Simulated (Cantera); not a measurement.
# Reactions in the system C-K-O-S

Cantera with NASA thermochemical tables; ideal gases at 1 bar, condensed phases pure. Values are per mole of reaction as written; species without (g) are pure solids or liquids, kept so even where they would boil at 1 bar.

4 K + 4 O(g) + 2 COS(g) → 2 K2CO3 + S2(g)

| T (K) | ΔH° (kJ) | ΔS° (J/K) | ΔG° (kJ) | log10 K | condensed phases |
|---|---|---|---|---|---|
| 300 | -2891.9 | -826.9 | -2643.8 | 460.33 | K(s), K2CO3(s) |
| 948 | -2881.2 | -832.3 | -2092.2 | 115.28 | K(l), K2CO3(s) |
| 998 | -2876.7 | -827.7 | -2050.7 | 107.33 | K(l), K2CO3(s) |
| 1048 | -2871.8 | -822.9 | -2009.4 | 100.15 | K(l), K2CO3(s) |
| 1098 | -2866.6 | -818.0 | -1968.4 | 93.64 | K(l), K2CO3(s) |
| 1148 | -2861.0 | -813.0 | -1927.6 | 87.71 | K(l), K2CO3(s) |
| 1198 | -2799.7 | -760.8 | -1888.2 | 82.33 | K(l), K2CO3(l) |
| 1248 | -2793.6 | -755.8 | -1850.3 | 77.44 | K(l), K2CO3(l) |
